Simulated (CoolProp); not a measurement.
The fluid at 293.15 K and 3.09 MPa is compressed adiabatically to 21.1 MPa with isentropic efficiency 0.75. The same conditions are run with several fluids, on thermodynamics alone (safety and materials aside).

The numbers come from the reference Helmholtz-energy equation of state of each fluid (CHF3 (R23): Penoncello 2003; CF4 (R14): Platzer 1990; oxygen: Schmidt 1985) in CoolProp. The equations of Platzer and Polt are older, rougher fits.

Q: Rank CHF3 (R23), CF4 (R14), oxygen by work (kJ/kg), highest first.

A: oxygen (263), CF4 (R14) (73.8), CHF3 (R23) (72.1)

| fluid | final temperature (K) | final density (kg/m³) |
|---|---|---|
| CHF3 (R23) | 430.5 | 526 |
| CF4 (R14) | 415.4 | 532 |
| oxygen | 568.2 | 135 |

Above 300 K oxygen's equation is extrapolated.
